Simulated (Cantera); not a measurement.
A freely propagating, adiabatic, planar premixed flame of CH4 : O2 : N2 = 1 : 1.33 : 5.01 (molar parts), unburnt at 450 K and 101000 Pa; unity-Lewis-number transport, grid criteria slope 0.08 and curve 0.16, no radiation.

Computed with Cantera and GRI-Mech 3.0 (53 species, 325 reactions). Unity Lewis numbers drop preferential diffusion, which matters most where H2 and H carry the flame. Burning velocities carry a grid error of a few per cent, more on coarse grids.

Problem. Predict: laminar burning velocity; thermal thickness; peak x(C2H6); peak x(H2O2); peak x(CH2O); peak x(C2H).

Solution. 
| Item | Result |
|---|---|
| laminar burning velocity | 18.2 cm/s |
| thermal thickness | 1.12 mm |
| peak x(C2H6) | 0.00116 |
| peak x(H2O2) | 3.63e-6 |
| peak x(CH2O) | 0.000603 |
| peak x(C2H) | 1.10e-6 |
